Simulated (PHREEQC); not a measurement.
PHREEQC input (ion-association model, phreeqc.dat):

```
SOLUTION 1
  temp 65
  units mol/kgw
  pH 7 charge
  N(5) 0.038
  S(6) 0.00039
  Zn 0.00039
  Cl 0.00132
  Mg 0.00066
END
```

Output (species under 1e-08 mol/kgw left out):

```
Initial solution 1.

-----------------------------Solution composition------------------------------

	Elements           Molality       Moles

	Cl                1.320e-03   1.320e-03
	Mg                6.600e-04   6.600e-04
	N(5)              3.800e-02   3.800e-02
	S(6)              3.900e-04   3.900e-04
	Zn                3.900e-04   3.900e-04

----------------------------Description of solution----------------------------

                                       pH  =   1.493      Charge balance
                                       pe  =   4.000
    Specific Conductance (µS/cm,  65°C)  = 28854
                        Density (g/cm³)  =   0.98183
                               Volume (L)  =   1.02107
                        Activity of water  =   0.999
                 Ionic strength (mol/kgw)  =   4.087e-02
                       Mass of water (kg)  =   1.000e+00
                 Total alkalinity (eq/kg)  =  -3.800e-02
                       Temperature (°C)  =  65.00
                  Electrical balance (eq)  =  -8.588e-14
 Percent error, 100*(Cat-|An|)/(Cat+|An|)  =  -0.00
                               Iterations  =   9
                                  Total H  = 1.110504e+02
                                  Total O  = 5.562178e+01

----------------------------Distribution of species----------------------------

                                               Log       Log       Log    mole V
   Species          Molality    Activity  Molality  Activity     Gamma  cm³/mol

   H+              3.768e-02   3.213e-02    -1.424    -1.493    -0.069      0.00
   H2O             5.551e+01   9.987e-01     1.744    -0.001     0.000     18.37
Cl            1.320e-03
   Cl-             1.317e-03   1.073e-03    -2.880    -2.969    -0.089     18.15
   ZnCl+           2.995e-06   2.447e-06    -5.524    -5.611    -0.088     10.95
Mg            6.600e-04
   Mg+2            6.544e-04   3.155e-04    -3.184    -3.501    -0.317    -22.75
   MgSO4           5.598e-06   5.651e-06    -5.252    -5.248     0.004      6.80
N(5)          3.800e-02
   NO3-            3.800e-02   3.069e-02    -1.420    -1.513    -0.093     31.95
S(6)          3.900e-04
   HSO4-           3.161e-04   2.593e-04    -3.500    -3.586    -0.086     41.62
   SO4-2           6.662e-05   3.081e-05    -4.176    -4.511    -0.335     16.79
   MgSO4           5.598e-06   5.651e-06    -5.252    -5.248     0.004      6.80
   ZnSO4           1.679e-06   1.695e-06    -5.775    -5.771     0.004     17.64
Zn            3.900e-04
   Zn+2            3.853e-04   1.789e-04    -3.414    -3.747    -0.333    -27.10
   ZnCl+           2.995e-06   2.447e-06    -5.524    -5.611    -0.088     10.95
   ZnSO4           1.679e-06   1.695e-06    -5.775    -5.771     0.004     17.64

------------------------------Saturation indices-------------------------------

  Phase               SI** log IAP   log K(338 K,   1 atm)

  H2(g)           -11.15    -14.29   -3.14  H2
  H2O(g)           -0.61     -0.00    0.61  H2O
  O2(g)           -49.34    -52.42   -3.08  O2
  Zn(OH)2(e)      -12.26     -0.76   11.50  Zn(OH)2

**For a gas, SI = log10(fugacity). Fugacity = pressure * phi / 1 atm.
  For ideal gases, phi = 1.
```

This is a speciation only: nothing precipitates in the calculation. Constants without temperature data keep their 25 °C values here. Rows of some solids may be left out of the saturation table. The pe isn't typed and stays at its default of 4, so the indices of metals, sulfur and redox gases mean little. Solids whose constants lack an enthalpy keep their 25 °C log K in the table.
